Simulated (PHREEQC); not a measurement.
Predominance of Al at 25 °C: total Al 1e-05 mol/kgw, in an inert sodium salt; pH is set by adding NaOH or an inert acid, and the ionic strength runs from 0.10 to 0.25 mol/kgw over the map. No CO2 enters from the air. The second axis is log10 of total F in mol/kgw; Al is present as Al, under 0.21 atm of O2. The run lets Gibbsite precipitate or redissolve, and no other solid.  Each point names the form that holds most of the Al.

Model: ion-association model, wateq4f.dat, run in PHREEQC.

```
log total F | pH from 4 to 13 in steps of 0.75
  -2.6 | C C C C C B B A A A A A A
  -3.1 | C C C C B B B A A A A A A
  -3.6 | C C C C B B B A A A A A A
  -4.1 | E E E B B B B A A A A A A
  -4.6 | E E B B B B B A A A A A A
  -5.1 | F F B B B B B A A A A A A
  -5.6 | D D B B B B B A A A A A A
  -6.1 | D D B B B B B A A A A A A
  -6.6 | D B B B B B B A A A A A A
  -7.1 | D B B B B B B A A A A A A
  -7.6 | D B B B B B B A A A A A A
  -8.1 | D B B B B B B A A A A A A
  -8.6 | D B B B B B B A A A A A A
```

Key: A = Al(OH)4-, B = Gibbsite (solid), C = AlF3 (aq), D = Al+3, E = AlF2+, F = AlF+2.

Phases and species missing from the database can't appear, and slow reactions may keep a real system off this map. Fluoro complexes past AlF4- and FeF3 are missing from the database.
